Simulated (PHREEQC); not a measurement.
## Polishing slurry liquid: speciation

Dissolve 18 mmol/kgw H2SO4, 0.0013 mmol/kgw H4SiO4 and 0.079 mmol/kgw H3BO3 at 25 °C. Closed to the air; pH follows from the charge balance.

Model: ion-association model, phreeqc.dat, run in PHREEQC.

Task: Give the saturation index SI = log(IAP/K) of Chalcedony (SiO2), SiO2(a) (SiO2), Quartz (SiO2), before anything precipitates. Which could form?

Result: Chalcedony -2.33; SiO2(a) -3.17; Quartz -1.90. All of them are undersaturated. (pH 1.65.)
